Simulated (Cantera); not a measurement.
Input: 1 mol acetone, 0.039 mol O2, 2.8 mol H2, at 1702 °C and 9.40 mbar.

Cantera equilibrium calculation (NASA polynomials, part measured and part estimated; ideal gas, pure solids and liquids). Candidate condensed phases: C, C6H6, C7H8, C8H18, H2O; 110 gas species. The feed counts by its element totals alone. Equilibrium is a limit: real reactors are often held back by kinetics, nucleation or transport.

Base state: H2 0.831, CO 0.156, H 0.0129, C2H2 (acetylene) 0.000540 (mole fractions); condensed: C(graphite).

Task: What changes in the equilibrium state with this change: acetone replaced by C2H6?

Result: 
```
species             before     after
----------------  --------  --------
H2                   0.831     0.972
H                   0.0129    0.0139
CO                   0.156    0.0132
C2H2 (acetylene)  0.000540  0.000631
C(graphite), mol      1.91      1.91
```

Task: What changes in the equilibrium state with this change: temperature from 1702 °C to 1125 °C?

Result: 
| species | before | after |
|---|---|---|
| H2 | 0.831 | 0.843 |
| CO | 0.156 | 0.157 |
| H | 0.0129 | 4.49e-5 |
| C2H2 (acetylene) | 0.000540 | 2.07e-6 |
| CH4 | 2.95e-6 | 2.92e-5 |
| C(graphite), mol | 1.91 | 1.92 |
